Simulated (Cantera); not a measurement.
Standard-state values (1 bar) from the NASA 1993 polynomials, evaluated with Cantera. Values are per mole of reaction as written; species without (g) are pure solids or liquids, kept so even where they would boil at 1 bar.

Question: Between 573 and 973 K, where is each reaction favourable under standard conditions?
- 4 S + Ni3S2 → 3 NiS2
- Ni3S2 → 2 S + 3 Ni

Answer: 
- 4 S + Ni3S2 → 3 NiS2: ΔG° is -145 kJ at 573 K and -92 kJ at 973 K; it stays negative (K > 1). ΔH° is -275 kJ and ΔS° -188 J/K at 973 K.
- Ni3S2 → 2 S + 3 Ni: ΔG° is 201 kJ at 573 K and 190 kJ at 973 K; it stays positive (K < 1). ΔH° is 172 kJ and ΔS° -18 J/K at 973 K.
